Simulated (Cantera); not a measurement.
**CuO + CH4 + H2 + NH3 (carbothermic reduction)**

A closed system holds: 1 mol CuO, 1.2 mol CH4, 5.1 mol H2, 0.0044 mol NH3, held at 36.0 Pa.

Cantera equilibrium calculation (NASA polynomials, part measured and part estimated; ideal gas, pure solids and liquids). Candidate condensed phases: C, C6H6, C7H8, C8H18, Cu, CuO, Cu(OH)2, Cu2O, H2O; 139 gas species. Equilibrium is a limit: real reactors are often held back by kinetics, nucleation or transport.

From 1477 °C to 2127 °C the condensed part is C(graphite). The main Cu-bearing gas is Cu throughout.

```
T (°C)  log p H2  log p H  log p CO  log p Cu  log p C2H2 (acetylene)  log p C3  log p HCN  n C(graphite)
------  --------  -------  --------  --------  ----------------------  --------  ---------  -------------
1477       -3.55    -5.41     -4.42     -4.42                   -7.49    -13.62      -7.67          0.198
1527       -3.55    -5.22     -4.43     -4.43                   -7.31    -12.94      -7.57          0.197
1577       -3.56    -5.05     -4.43     -4.43                   -7.14    -12.30      -7.48          0.195
1627       -3.56    -4.88     -4.43     -4.43                   -6.98    -11.68      -7.40          0.193
1677       -3.57    -4.73     -4.43     -4.43                   -6.84    -11.11      -7.33          0.191
1727       -3.58    -4.58     -4.44     -4.44                   -6.70    -10.56      -7.27          0.187
1777       -3.60    -4.44     -4.44     -4.44                   -6.57    -10.04      -7.21          0.183
1827       -3.62    -4.32     -4.45     -4.45                   -6.46     -9.54      -7.17          0.178
1877       -3.64    -4.20     -4.46     -4.46                   -6.36     -9.07      -7.14          0.172
1927       -3.68    -4.09     -4.47     -4.47                   -6.27     -8.62      -7.11          0.165
1977       -3.72    -3.99     -4.49     -4.49                   -6.19     -8.19      -7.10          0.156
2027       -3.77    -3.90     -4.51     -4.51                   -6.13     -7.78      -7.09          0.146
2077       -3.83    -3.82     -4.52     -4.52                   -6.09     -7.38      -7.09          0.134
2127       -3.91    -3.75     -4.54     -4.54                   -6.06     -7.01      -7.11          0.118
```
log p: log10 of the partial pressure in bar; n: condensed amount in mol.
